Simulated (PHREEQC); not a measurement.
PHREEQC input (Pitzer model, pitzer.dat):

```
SOLUTION 1
  temp 25
  pressure 500
  units mol/kgw
  pH 7 charge
  C(4) 0.54
  K 1.22
  S(6) 0.03
  Br 0.08
END
```

Output (species under 1e-08 mol/kgw left out):

```
Initial solution 1.

-----------------------------Solution composition------------------------------

	Elements           Molality       Moles

	Br                8.000e-02   8.000e-02
	C(4)              5.400e-01   5.400e-01
	K                 1.220e+00   1.220e+00
	S(6)              3.000e-02   3.000e-02

----------------------------Description of solution----------------------------

                                       pH  =  11.525      Charge balance
                                       pe  =   4.000
    Specific Conductance (µS/cm,  25°C)  = 79533
                        Density (g/cm³)  =   1.08787
                               Volume (L)  =   1.00148
                        Activity of water  =   0.973
                 Ionic strength (mol/kgw)  =   1.784e+00
                       Mass of water (kg)  =   1.000e+00
                 Total alkalinity (eq/kg)  =   1.080e+00
                       Total CO2 (mol/kg)  =   5.400e-01
                       Temperature (°C)  =  25.00
                           Pressure (atm)  = 500.00
                  Electrical balance (eq)  =  -3.291e-09
 Percent error, 100*(Cat-|An|)/(Cat+|An|)  =  -0.00
                               Iterations  =  16
                         Gamma iterations  =   4
                      Osmotic coefficient  =   0.80744
                         Density of water  =   1.01873
                                  Total H  = 1.110236e+02
                                  Total O  = 5.725181e+01

----------------------------Distribution of species----------------------------

                                                    MacInnes  MacInnes
                                MacInnes       Log       Log       Log    mole V
   Species          Molality    Activity  Molality  Activity     Gamma  cm³/mol

   OH-             5.594e-03   4.680e-03    -2.252    -2.330    -0.078      0.55
   H2O             5.551e+01   9.731e-01     1.744    -0.012     0.000     17.68
Br            8.000e-02
   Br-             8.000e-02   4.840e-02    -1.097    -1.315    -0.218     26.25
C(4)          5.400e-01
   CO3-2           5.344e-01   7.745e-02    -0.272    -1.111    -0.839      4.98
   HCO3-           5.594e-03   3.079e-03    -2.252    -2.512    -0.259     29.24
   CO2             1.149e-08   1.307e-08    -7.940    -7.884     0.056     34.20
K             1.220e+00
   K+              1.220e+00   6.395e-01     0.086    -0.194    -0.281     11.60
S(6)          3.000e-02
   SO4-2           3.000e-02   2.372e-03    -1.523    -2.625    -1.102     25.97

------------------------------Saturation indices-------------------------------

  Phase               SI** log IAP   log K(298 K, 500 atm)

  Arcanite         -1.28     -3.01   -1.73  K2SO4
  CO2(g)           -6.11     -7.88   -1.77  CO2
  H2O(g)           -1.36     -0.01    1.35  H2O
  Kalicinite       -2.74    -12.83  -10.09  KHCO3
  Misenite        -75.84    -89.08  -13.24  K8H6(SO4)7

**For a gas, SI = log10(fugacity). Fugacity = pressure * phi / 1 atm.
  For ideal gases, phi = 1.
```

This is a speciation only: nothing precipitates in the calculation. Complexes and solids missing from the database can't appear. In brines, pH and single-ion activities rest on the MacInnes convention. Under pressure, the constants of complexes without a molar volume in the database are unreliable. Rows of some solids may be left out of the saturation table. The pe isn't typed and stays at its default of 4, so the indices of metals, sulfur and redox gases mean little. Solids without a molar volume get a wrong pressure term in the table.
